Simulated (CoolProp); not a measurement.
The fluid at 458.13 K and 0.0676 MPa is throttled through a valve to 0.0267 MPa with no heat exchange. The same conditions are run with several fluids, on thermodynamics alone (safety and materials aside).

The numbers come from the reference Helmholtz-energy equation of state of each fluid (octamethylcyclotetrasiloxane (D4): Thol 2015; diethyl ether: Thol 2014; c-C4F8 (RC318): Platzer 1990; R114: Platzer 1990; the fluoroketone C6F12O (FK-5-1-12): McLinden 2015) in CoolProp. The equations of Platzer and Polt are older, rougher fits.

```json
[
 {"fluid": "octamethylcyclotetrasiloxane (D4)", "temperature change (K)": "___", "final density (kg/m³)": "___"},
 {"fluid": "diethyl ether", "temperature change (K)": "-0.3", "final density (kg/m³)": "___"},
 {"fluid": "c-C4F8 (RC318)", "temperature change (K)": "___", "final density (kg/m³)": "___"},
 {"fluid": "R114", "temperature change (K)": "-0.3", "final density (kg/m³)": "___"},
 {"fluid": "the fluoroketone C6F12O (FK-5-1-12)", "temperature change (K)": "-0.3", "final density (kg/m³)": "___"}
]
```

Task: Fill in the missing entries.

Result: 
- octamethylcyclotetrasiloxane (D4), temperature change (K): -0.8
- octamethylcyclotetrasiloxane (D4), final density (kg/m³): 2.12
- diethyl ether, final density (kg/m³): 0.521
- c-C4F8 (RC318), temperature change (K): -0.2
- c-C4F8 (RC318), final density (kg/m³): 1.41
- R114, final density (kg/m³): 1.20
- the fluoroketone C6F12O (FK-5-1-12), final density (kg/m³): 2.23
